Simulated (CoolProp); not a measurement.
A single-stage vapour-compression cycle with R1234ze(E): evaporating at 305.15 K (dew point), condensing at 341.15 K (bubble point), superheat 10 K, subcooling 2 K, compressor efficiency 0.85, no pressure losses. Each further row changes one setting.

The numbers come from the reference Helmholtz-energy equation of state, Thol 2016 in CoolProp.

| case | cooling COP | pressure ratio | discharge temperature (K) | refrigerating effect (kJ/kg) | volumetric capacity (kJ/m³) |
|---|---|---|---|---|---|
| as stated | 5.69 | 2.51 | 351.3 | 121 | 3710 |
| evaporating temperature 310.15 K | 6.90 | … | 351.3 | 124 | 4390 |
| condensing temperature 336.15 K | 6.90 | 2.24 | 346.3 | 129 | 3950 |
| subcooling 7 K | 6.06 | 2.51 | 351.3 | 129 | 3950 |
| superheat 20 K | 5.82 | 2.51 | … | 131 | 3830 |
| compressor efficiency 0.75 | 5.02 | 2.51 | … | 121 | 3710 |

**Question.** Complete the blanks.

**Answer.** 
- evaporating temperature 310.15 K, pressure ratio: 2.18
- superheat 20 K, discharge temperature (K): 360.7
- compressor efficiency 0.75, discharge temperature (K): 353.6
